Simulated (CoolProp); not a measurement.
The fluid at 294.92 K and 0.125 MPa expands adiabatically to 0.0142 MPa with isentropic efficiency 0.85. The same conditions are run with several fluids, on thermodynamics alone (safety and materials aside).

Model: reference Helmholtz-energy equation of state of each fluid (R236FA: Pan 2012; CHF3 (R23): Penoncello 2003; propane: Lemmon 2009; R22: Kamei 1995; dimethyl ether: Wu 2011), in CoolProp.

Question: Rank R236FA, CHF3 (R23), propane, R22, dimethyl ether by work (kJ/kg), highest first.

Answer: propane (89.0), dimethyl ether (83.9), CHF3 (R23) (53.4), R22 (43.7), R236FA (27.0)

| fluid | final temperature (K) | final density (kg/m³) |
|---|---|---|
| R236FA | 257.8 | 1.01 |
| CHF3 (R23) | 213.4 | 0.562 |
| propane | 234.4 | 0.323 |
| R22 | 219.8 | 0.676 |
| dimethyl ether | 229.4 | 0.345 |
